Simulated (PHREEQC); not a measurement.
A solution holds 28 mmol/kgw KF, 1.1 mmol/kgw MnSO4 and 5.8 mmol/kgw NaAsO2, at 25 °C. Closed to the air; pH follows from the charge balance.

All values are PHREEQC results (ion-association model, wateq4f.dat), not measurements.

This is a speciation only: nothing precipitates in the calculation.

Question: What pH does the model give?

Answer: pH 10.21.

Question: In which forms is Na present?

Answer: Na+ 99 %, NaF 1.1 % of the Na.

Saturation is exceeded, for instance for Pyrochroite; the values hold only as long as no solid forms.
